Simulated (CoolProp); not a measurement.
A single-stage vapour-compression cycle with the fluid: evaporating at 327.15 K (dew point), condensing at 366.15 K (bubble point), superheat 0 K, subcooling 2 K, compressor efficiency 0.9, no pressure losses. The same conditions are run with several fluids, on thermodynamics alone (safety and materials aside).

Values from CoolProp's reference Helmholtz-energy equation of state of each fluid (R365MFC: Lemmon 2016; chloromethane (R40): Thol 2014; R1234ze(Z): Akasaka 2019; toluene: Lemmon 2006; n-perfluorobutane: Gao 2022; sulfur dioxide: Gao 2016).

```
fluid                cooling COP  pressure ratio  discharge temperature (K)  refrigerating effect (kJ/kg)  volumetric capacity (kJ/m³)
-------------------  -----------  --------------  -------------------------  ----------------------------  ---------------------------
R365MFC                     6.10            3.04                      366.2                           126                         1190
chloromethane (R40)         6.16            2.30                      392.1                           267                         7470
R1234ze(Z)                  6.06            2.65                      366.2                           133                         2820
toluene                     6.82            4.11                      366.1                           327                          163
n-perfluorobutane           3.67            2.48                      366.2                          28.6                         1890
sulfur dioxide              6.35            2.56                      403.8                           268                         6760
```

The compression ends wet for: R365MFC; R1234ze(Z); toluene; n-perfluorobutane.
